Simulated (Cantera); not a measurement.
A closed system holds: 1 mol C2H5OH, 0.035 mol H2O, 0.21 mol N2, equilibrated at 2700 K and 1000 Pa.

These are equilibrium values from Cantera (NASA tables, ideal gas, pure condensed phases), not measurements of a reactor. Candidate condensed phases: C, C6H6, C7H8, C8H18, H2O; 136 gas species. Kinetics and transport are ignored.

Base state: H2 0.388, H 0.354, CO 0.199, N2 0.0326, HCN 0.0126, C2H2 (acetylene) 0.00915, HNC 0.00183, C2H 0.000886 (mole fractions); condensed: C(graphite).

Task: What changes in the equilibrium state with this change: temperature from 2700 K to 873.15 K?

Result: 
| species | before | after |
|---|---|---|
| H2 | 0.388 | 0.708 |
| CO | 0.199 | 0.227 |
| N2 | 0.0326 | 0.0498 |
| H | 0.354 | <1e-9 |
| HCN | 0.0126 | 9.48e-8 |
| C2H2 (acetylene) | 0.00915 | <1e-9 |
| CO2 | <1e-9 | 0.00582 |
| HNC | 0.00183 | <1e-9 |
| C(graphite), mol | 0.762 | 1.01 |

Task: What changes in the equilibrium state with this change: pressure from 1000 Pa to 9500 Pa?

Result: 
```json
[
 {"species": "H2", "before": "0.388", "after": "0.567"},
 {"species": "CO", "before": "0.199", "after": "0.225"},
 {"species": "H", "before": "0.354", "after": "0.139"},
 {"species": "C2H2 (acetylene)", "before": "0.00915", "after": "0.0134"},
 {"species": "HCN", "before": "0.0126", "after": "0.0161"},
 {"species": "N2", "before": "0.0326", "after": "0.0363"},
 {"species": "C3", "before": "0.000880", "after": "9.26e-5"},
 {"species": "C2", "before": "8.43e-5", "after": "8.87e-6"},
 {"species": "C", "before": "0.000212", "after": "2.23e-5"},
 {"species": "CH3", "before": "2.63e-6", "after": "1.43e-5"},
 {"species": "C(graphite), mol", "before": "0.762", "after": "0.748"}
]
```
